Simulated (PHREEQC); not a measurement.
PHREEQC input (Pitzer model, pitzer.dat):

```
SOLUTION 1
  temp 25
  units mol/kgw
  pH 7 charge
  Br 3.8
  Li 3.8
  Cl 0.3
  Ba 0.15
END
```

Output (species under 1e-10 mol/kgw left out):

```
Initial solution 1.

-----------------------------Solution composition------------------------------

	Elements           Molality       Moles

	Ba                1.500e-01   1.500e-01
	Br                3.800e+00   3.800e+00
	Cl                3.000e-01   3.000e-01
	Li                3.800e+00   3.800e+00

----------------------------Description of solution----------------------------

                                       pH  =   6.133      Charge balance
                                       pe  =   4.000
    Specific Conductance (µS/cm,  25°C)  = 183184
                        Density (g/cm³)  =   1.22979
                               Volume (L)  =   1.10689
                        Activity of water  =   0.797
                 Ionic strength (mol/kgw)  =   4.250e+00
                       Mass of water (kg)  =   1.000e+00
                 Total alkalinity (eq/kg)  =   4.457e-16
                       Temperature (°C)  =  25.00
                  Electrical balance (eq)  =   8.043e-14
 Percent error, 100*(Cat-|An|)/(Cat+|An|)  =   0.00
                               Iterations  =   8
                         Gamma iterations  =   5
                      Osmotic coefficient  =   1.56034
                         Density of water  =   0.99704
                                  Total H  = 1.110124e+02
                                  Total O  = 5.550622e+01

----------------------------Distribution of species----------------------------

                                                    MacInnes  MacInnes
                                MacInnes       Log       Log       Log    mole V
   Species          Molality    Activity  Molality  Activity     Gamma  cm³/mol

   OH-             1.105e-07   1.097e-08    -6.957    -7.960    -1.003      2.44
   H+              1.105e-07   7.358e-07    -6.957    -6.133     0.824      0.00
   H2O             5.551e+01   7.975e-01     1.744    -0.098     0.000     18.07
Ba            1.500e-01
   Ba+2            1.500e-01   2.916e-01    -0.824    -0.535     0.289     -7.59
Br            3.800e+00
   Br-             3.800e+00   2.687e+00     0.580     0.429    -0.150     26.03
Cl            3.000e-01
   Cl-             3.000e-01   1.743e-01    -0.523    -0.759    -0.236     19.80
Li            3.800e+00
   Li+             3.800e+00   1.869e+01     0.580     1.272     0.692      0.05

------------------------------Saturation indices-------------------------------

  Phase               SI** log IAP   log K(298 K,   1 atm)

  H2O(g)           -1.60     -0.10    1.50  H2O

**For a gas, SI = log10(fugacity). Fugacity = pressure * phi / 1 atm.
  For ideal gases, phi = 1.
```

This is a speciation only: nothing precipitates in the calculation. Rows of some solids may be left out of the saturation table. The pe isn't typed and stays at its default of 4, so the indices of metals, sulfur and redox gases mean little.
